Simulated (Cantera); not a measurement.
Input: 1 mol Si, 11 mol NH3, 64 mol CO, at 0.510 bar.

Cantera equilibrium calculation (NASA polynomials, part measured and part estimated; ideal gas, pure solids and liquids). Candidate condensed phases: C, C6H6, C7H8, C8H18, H2O, Si, SiC, SiO2, Si2N2O, Si3N4; 151 gas species. The tables hold silica as quartz up to 1696 K and as liquid above; real silica turns to tridymite and cristobalite and melts near 1996 K. The numbers say what is thermodynamically allowed, not how fast it happens.

x: gas mole fraction; n: condensed amount in mol.

```
T (K)   x CO   x H2    x N2     x CO2     x SiO  x H2O  n C(graphite)  n SiO2(β-quartz)  n Si2N2O(s)  n SiC(s)
-----  -----  -----  ------  --------  --------  -----  -------------  ----------------  -----------  --------
1175   0.728  0.195  0.0661   0.00733  1.47e-12      ?           2.79              1.00            0         0
1275   0.736  0.196  0.0657   0.00193  3.51e-10      ?           2.22              1.00            0         0
1375   0.737  0.196  0.0655  0.000617   3.72e-8      ?           2.07             1.000            0         0
1475   0.738  0.196  0.0655  0.000231   2.07e-6      ?           2.02             1.000            0         0
1575   0.738  0.196  0.0654   9.82e-5   6.85e-5      ?           1.99             0.994            0         0
1675   0.746  0.194  0.0590   4.76e-5  0.000735      ?          0.505                 0        0.469         0
1775   0.742  0.193  0.0602   2.44e-5   0.00382      ?          0.609                 0        0.337         0
1875   0.738  0.191  0.0635   1.51e-5   0.00630      ?              0                 0            0     0.458
```

Task: Some entries are withheld; supply them.

Result: 
- 1175, x H2O: 0.00251
- 1275, x H2O: 0.000856
- 1375, x H2O: 0.000339
- 1475, x H2O: 0.000152
- 1575, x H2O: 7.58e-5
- 1675, x H2O: 4.10e-5
- 1775, x H2O: 2.36e-5
- 1875, x H2O: 1.60e-5
